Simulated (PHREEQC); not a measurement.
Predominance of As at 25 °C: total As 6e-08 mol/kgw, in an inert sodium salt; pH is set by adding NaOH or an inert acid, and the ionic strength runs from 0.0010 to 0.14 mol/kgw over the map. No CO2 enters from the air. The second axis is pe, inside the stability field of water, with full redox equilibrium. Only these solids could form: Arsenolite, As_native.  Each point names the form that holds most of the As.

The numbers come from PHREEQC with the ion-association model, wateq4f.dat.

At pe = -8.5, how does the predominant form change with pH (grid from 9 to 13, step 1)?

As_native (solid) at pH 9; H2AsO3- at pH 10 to 11; AsO4-3 at pH 12 to 13.

At pe = 0.5, how does the predominant form change with pH (grid from 1 to 13, step 1)?

As_native (solid) at pH 1; H3AsO3 (aq) at pH 2 to 6; H2AsO4- at pH 7; HAsO4-2 at pH 8 to 11; AsO4-3 at pH 12 to 13.

Phases and species missing from the database can't appear, and slow reactions may keep a real system off this map.
